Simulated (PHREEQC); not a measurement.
PHREEQC input (ion-association model, phreeqc.dat):

```
SOLUTION 1
  temp 25
  units mol/kgw
  pH 7 charge
  F 0.209
  Si 0.033
  P 0.00021
  Cl 0.00012
  C(4) 1 CO2(g) -3.5
END
```

Output (species under 1e-10 mol/kgw left out):

```
Initial solution 1.

-----------------------------Solution composition------------------------------

	Elements           Molality       Moles

	C(4)              1.052e-05   1.052e-05  Equilibrium with CO2(g)
	Cl                1.200e-04   1.200e-04
	F                 2.090e-01   2.090e-01
	P                 2.100e-04   2.100e-04
	Si                3.300e-02   3.300e-02

----------------------------Description of solution----------------------------

                                       pH  =   1.263      Charge balance
                                       pe  =   4.000
    Specific Conductance (µS/cm,  25°C)  = 19305
                        Density (g/cm³)  =   1.00044
                               Volume (L)  =   1.00456
                        Activity of water  =   0.998
                 Ionic strength (mol/kgw)  =   9.903e-02
                       Mass of water (kg)  =   1.000e+00
                 Total alkalinity (eq/kg)  =  -2.093e-01
                       Total CO2 (mol/kg)  =   1.052e-05
                       Temperature (°C)  =  25.00
                  Electrical balance (eq)  =   2.556e-14
 Percent error, 100*(Cat-|An|)/(Cat+|An|)  =   0.00
                               Iterations  =  37
                                  Total H  = 1.110910e+02
                                  Total O  = 5.550750e+01

----------------------------Distribution of species----------------------------

                                               Log       Log       Log    mole V
   Species          Molality    Activity  Molality  Activity     Gamma  cm³/mol

   H+              6.613e-02   5.461e-02    -1.180    -1.263    -0.083      0.00
   H2O             5.551e+01   9.981e-01     1.744    -0.001     0.000     18.07
C(4)          1.052e-05
   CO2             1.052e-05   1.076e-05    -4.978    -4.968     0.010     34.43
   HCO3-           1.109e-10   8.747e-11    -9.955   -10.058    -0.103     25.18
Cl            1.200e-04
   Cl-             1.200e-04   9.208e-05    -3.921    -4.036    -0.115     18.34
F             2.090e-01
   SiF6-2          3.289e-02   1.241e-02    -1.483    -1.906    -0.423     43.64
   HF              1.143e-02   1.169e-02    -1.942    -1.932     0.010     12.50
   F-              1.873e-04   1.428e-04    -3.727    -3.845    -0.118     -1.05
   HF2-            8.194e-06   6.406e-06    -5.086    -5.193    -0.107     22.33
P             2.100e-04
   H3PO4           1.808e-04   1.850e-04    -3.743    -3.733     0.010     47.41
   H2PO4-          2.917e-05   2.301e-05    -4.535    -4.638    -0.103     33.59
Si            3.300e-02
   SiF6-2          3.289e-02   1.241e-02    -1.483    -1.906    -0.423     43.64
   H4SiO4          1.056e-04   1.080e-04    -3.976    -3.966     0.010     52.08

------------------------------Saturation indices-------------------------------

  Phase               SI** log IAP   log K(298 K,   1 atm)

  Chalcedony       -0.41     -3.96   -3.55  SiO2
  CO2(g)           -3.50     -4.97   -1.47  CO2	 Pressure   0.0 atm, phi 1.000
  H2(g)           -10.57    -13.68   -3.10  H2
  H2O(g)           -1.50     -0.00    1.50  H2O
  O2(g)           -62.14    -65.03   -2.89  O2
  Quartz            0.02     -3.96   -3.98  SiO2
  SiO2(a)          -1.25     -3.96   -2.71  SiO2

**For a gas, SI = log10(fugacity). Fugacity = pressure * phi / 1 atm.
  For ideal gases, phi = 1.
```

Precipitation was switched off in this run. Species that the database lacks are ignored. SiF6-2 is the database's only silicon fluoride. Rows of some solids may be left out of the saturation table. The pe isn't typed and stays at its default of 4, so the indices of metals, sulfur and redox gases mean little. The printed conductance leaves out ions that have no diffusion coefficient in the database.
